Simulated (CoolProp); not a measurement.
Saturation properties of CF3OCH3 (HFE-143m) (Tc = 104.8 °C, pc = 36.45 bar, ω = 0.289).

The numbers come from the reference Helmholtz-energy equation of state, Akasaka 2012 in CoolProp.

```csv
T (°C),p (bar),vapour density (kg/m³),liquid cp (kJ/(kg K))
24.25,5.618,26.85,1.472
30.95,6.810,32.62,1.499
37.75,8.203,39.53,1.531
44.55,9.800,47.68,1.568
51.25,11.59,57.17,1.613
58.05,13.64,68.60,1.668
64.85,15.96,82.29,1.739
71.55,18.52,98.64,1.832
78.35,21.42,119.2,1.967
```

It boils at -23.6 °C under 1 atm.
